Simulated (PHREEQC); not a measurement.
Dissolve 0.2 mol NH4Br, 0.00028 mol NaAlO2 and 0.00013 mol (CH3)4NCl per kg of water at 76 °C. Closed to the air; pH follows from the charge balance.

Model: ion-association model, phreeqc.dat, run in PHREEQC.

### Question
Give the saturation index SI = log(IAP/K) of Al(OH)3(a) (Al(OH)3), Gibbsite (Al(OH)3), before anything precipitates. Which could form?

### Answer
Al(OH)3(a) +0.74; Gibbsite +3.03. Supersaturated: Al(OH)3(a), Gibbsite. (pH 5.35.)

(CH3)4N+ isn't in the database: it is added as a free cation with an ion size of 4 Å. Away from 25 °C the constants follow the database's enthalpies or fits; those with neither stay at their 25 °C values.
